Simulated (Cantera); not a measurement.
A closed system holds: 1 mol Si₃N₄, 0.054 mol O₂, 12 mol N₂, equilibrated at 1.80 bar.

Equilibrium computed with Cantera from the NASA thermochemical tables; the gas is ideal and each condensed phase is pure. Candidate condensed phases: Si, SiO₂, Si₂N₂O, Si₃N₄; 16 gas species. Mutual solubility and eutectic melting of coexisting phases are not modelled. The numbers say what is thermodynamically allowed, not how fast it happens.

Over these rows the condensed part is Si₂N₂O(s) + Si₃N₄(s). Partial pressures as log10 of bar:

```
T (K)  1000/T (1/K)  log p SiO  log p N₂
-----  ------------  ---------  --------
1798         0.5562      -4.27      0.26
1848         0.5411      -3.82      0.26
1898         0.5269          ?      0.26
1948         0.5133      -3.00      0.26
1998         0.5005      -2.62      0.25
2048         0.4883      -2.26      0.25
```

### Question
Fit log p(SiO) = a + b·(1000/T) to the five rows, give the apparent enthalpy, and predict the row at 1898 K.

### Answer
Means: 1000/T = 0.5199, log p = -3.194. Sxy = -0.094260, Sxx = 0.0031856, so b = -29.59 and a = -3.194 − (-29.59)×0.5199 = 12.19.
Apparent enthalpy: −19.145 × (-29.59) = 567 kJ/mol. With the condensed phases at unit activity, Si₂N₂O(s) = SiO(g) + 1/3 Si₃N₄(s) + 1/3 N₂(g) links this pressure to the main gases: over the six rows their terms move log p by +0.00 in all, so the slope is close to that reaction's ΔH°. The five rows lie within 0.01 of the line.
Prediction at 1898 K: 12.19 + (-29.59)×0.5269 = -3.40. The computed value is -3.40, 0.00 from the line.
